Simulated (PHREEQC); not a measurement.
Model water analysis in mg/L, 25 °C, pH 6.52, pe 10: Na 8660; K 575; Ca 1480; Mg 2710; Cl 20800; S(6) as SO4 3570; Alkalinity as HCO3 142; Br 72.8; Ba 2.75; B 1.06.

Valence states are taken as typed.

Equilibrium calculation in PHREEQC: ion-association model, phreeqc.dat.

The ionic strength comes out as 0.812 mol/kgw. What activity coefficients do Ba+2, Ca+2, NaSO4-, K+, CaHCO3+ get?

Ba+2 0.19, Ca+2 0.25, NaSO4- 0.67, K+ 0.61, CaHCO3+ 0.68.

Precipitation was switched off in this run. Examples of supersaturated solids here: Barite. Others may be too. The ionic strength is past about 0.7 mol/kgw, beyond the range of this activity model, so the values are rough. Complexes and solids missing from the database can't appear.
